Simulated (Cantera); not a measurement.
**Reactions in the system B-H-O**

Standard-state values (1 bar) from the NASA 1993 polynomials, evaluated with Cantera. Values are per mole of reaction as written; species without (g) are pure solids or liquids, kept so even where they would boil at 1 bar.

2 B₂O₃(g) + 2 H₂O₂(g) = O₂(g) + 4 HBO₂(g)

```csv
T (K),ΔH° (kJ),ΔS° (J/K),ΔG° (kJ),log10 K
2148,-326.3,93.4,-526.9,12.81
2198,-326.8,93.1,-531.6,12.63
2248,-327.4,92.9,-536.2,12.46
2298,-327.9,92.7,-540.9,12.29
2348,-328.5,92.4,-545.5,12.13
2398,-329.0,92.2,-550.1,11.98
2448,-329.5,92.0,-554.7,11.84
2498,-330.1,91.8,-559.3,11.69
```

B₂O₃(g) = 2 B + O₃(g)

```
T (K)  ΔH° (kJ)  ΔS° (J/K)  ΔG° (kJ)  log10 K  condensed phases
-----  --------  ---------  --------  -------  ----------------
2148      999.5      -16.8    1035.6   -25.18              B(s)
2198     1000.9      -16.2    1036.4   -24.63              B(s)
2248     1002.3      -15.5    1037.2   -24.10              B(s)
2298     1003.9      -14.8    1037.9   -23.59              B(s)
2348     1005.5      -14.1    1038.7   -23.11              B(s)
2398     1107.6       29.3    1037.3   -22.59              B(l)
2448     1109.5       30.1    1035.8   -22.10              B(l)
2498     1111.3       30.8    1034.3   -21.63              B(l)
```

2 HBO₂(g) = O(g) + 2 H(g) + B₂O₃(g)

| T (K) | ΔH° (kJ) | ΔS° (J/K) | ΔG° (kJ) | log10 K |
|---|---|---|---|---|
| 2148 | 1014.9 | 253.3 | 470.8 | -11.45 |
| 2198 | 1015.5 | 253.6 | 458.1 | -10.89 |
| 2248 | 1016.0 | 253.8 | 445.4 | -10.35 |
| 2298 | 1016.6 | 254.1 | 432.7 | -9.84 |
| 2348 | 1017.2 | 254.3 | 420.0 | -9.34 |
| 2398 | 1017.7 | 254.5 | 407.3 | -8.87 |
| 2448 | 1018.2 | 254.8 | 394.6 | -8.42 |
| 2498 | 1018.8 | 255.0 | 381.8 | -7.98 |
